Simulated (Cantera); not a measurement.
An isothermal, constant-pressure homogeneous reactor starts with 0.564 % C2H6, 0.436 % O2, 99.0 % N2, at 1225 K and 4.80 bar.

Cantera simulation using GRI-Mech 3.0 (53 species, 325 reactions); the numbers are that mechanism's predictions, not measurements.

One state of this run: x C2H6 = 2.80e-6; x O2 = 3.65e-6; x H = 3.55e-8; x CO = 0.00495; x HCN = 5.13e-9; x CO2 = 0.000172. x: mole fraction; the columns are a selection and need not sum to one.

### Question
Which value of t (s) does it belong to?
A) 0.000108
B) 30.0
C) 1.80e-5
D) 0.835

### Answer
D, 0.835
